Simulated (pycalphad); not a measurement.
Computed with pycalphad from the COST 507 light-alloy database (1999), at 1 atm. The data set is of 1999 and partly superseded. Kinetics are ignored, which matters at the lower temperatures.

Molar enthalpy of Ti-4.93Si (at.%) in equilibrium (SER reference):

| T (K) | H (kJ/mol) | phases |
|---|---|---|
| 2600 | 91.14 | liquid |
| 2500 | 86.60 | liquid |
| 2400 | 82.07 | liquid |
| 2300 | 77.53 | liquid |
| 2200 | 73.00 | liquid |
| 2100 | 68.46 | liquid |
| 2000 | 63.93 | liquid |
| 1950 | 61.66 | liquid |
| 1900 | 59.39 | liquid |
| 1800 | 49.76 | liquid + bcc |
| 1700 | 42.01 | bcc + liquid |
| 1600 | 34.77 | bcc + SI3TI5 |
| 1550 | 33.05 | bcc + SI3TI5 |
| 1500 | 31.35 | bcc + SI3TI5 |
| 1400 | 27.75 | bcc + SITI3 |
| 1300 | 24.31 | bcc + SITI3 |
| 1200 | 21.00 | bcc + SITI3 |
| 1100 | 13.93 | hcp + SITI3 |
| 1000 | 10.62 | hcp + SITI3 |
| 900 | 7.42 | hcp + SITI3 |
| 800 | 4.30 | hcp + SITI3 |
| 700 | 1.27 | hcp + SITI3 |
| 600 | -1.67 | hcp + SITI3 |
| 500 | -4.50 | hcp + SITI3 |

Cooling from 1900 K to 1600 K, across the freezing range, releases 24.6 kJ/mol, or 525 J/g. The slope is 45 J/(mol K) in the liquid and 34 J/(mol K) just below the solidus, where it includes any heat of precipitation. Liquidus 1854 K, solidus 1613 K. Changes were sought between steps of 50 K, so a narrower field can be missed.

Database names, with the compositions (at.%) that they take in these runs: SI3TI5: Ti 64 Si 36; SITI3: Ti 75 Si 25.
